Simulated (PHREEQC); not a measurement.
Part of a PHREEQC output (ion-association model, phreeqc.dat) (species under 1e-09 mol/kgw left out):

```
Initial solution 1.

-----------------------------Solution composition------------------------------

	Elements           Molality       Moles

	Cl                6.400e-03   6.400e-03
	Na                1.000e-02   1.000e-02
	P                 1.000e-02   1.000e-02

----------------------------Description of solution----------------------------

                                       pH  =   2.522      Charge balance
                                       pe  =   4.000
    Specific Conductance (µS/cm,  35°C)  = 2707
                        Density (g/cm³)  =   0.99497
                               Volume (L)  =   1.00649
                        Activity of water  =   0.999
                 Ionic strength (mol/kgw)  =   1.334e-02
                       Mass of water (kg)  =   1.000e+00
                 Total alkalinity (eq/kg)  =  -6.400e-03
                       Temperature (°C)  =  35.00
                  Electrical balance (eq)  =  -1.055e-16
 Percent error, 100*(Cat-|An|)/(Cat+|An|)  =  -0.00
                               Iterations  =  10
                                  Total H  = 1.110388e+02
                                  Total O  = 5.554622e+01

----------------------------Distribution of species----------------------------

                                               Log       Log       Log    mole V
   Species          Molality    Activity  Molality  Activity     Gamma  cm³/mol

   H+              3.335e-03   3.009e-03    -2.477    -2.522    -0.045      0.00
   H2O             5.551e+01   9.995e-01     1.744    -0.000     0.000     18.12
Cl            6.400e-03
   Cl-             6.400e-03   5.672e-03    -2.194    -2.246    -0.052     18.34
Na            1.000e-02
   Na+             1.000e-02   8.896e-03    -2.000    -2.051    -0.051     -0.90
   NaHPO4-         2.620e-09   2.337e-09    -8.582    -8.631    -0.050     34.31
P             1.000e-02
   H2PO4-          6.934e-03   6.184e-03    -2.159    -2.209    -0.050     33.06
   H3PO4           3.065e-03   3.075e-03    -2.514    -2.512     0.001     47.88
   HPO4-2          2.142e-07   1.347e-07    -6.669    -6.871    -0.201      6.65
   NaHPO4-         2.620e-09   2.337e-09    -8.582    -8.631    -0.050     34.31

------------------------------Saturation indices-------------------------------

  Phase               SI** log IAP   log K(308 K,   1 atm)

  H2(g)           -13.11    -16.23   -3.12  H2
  H2O(g)           -1.26     -0.00    1.26  H2O
  Halite           -5.87     -4.30    1.58  NaCl
  O2(g)           -53.83    -56.79   -2.96  O2

**For a gas, SI = log10(fugacity). Fugacity = pressure * phi / 1 atm.
  For ideal gases, phi = 1.
```

**Question.** What share of the P does its main species hold, and what mean charge does dissolved P carry?

**Answer.** H2PO4- holds 69 % of the P; over all its species the charge per P is -0.69.

Precipitation was switched off in this run. Rows of some solids may be left out of the saturation table. The pe isn't typed and stays at its default of 4, so the indices of metals, sulfur and redox gases mean little. Solids whose constants lack an enthalpy keep their 25 °C log K in the table.
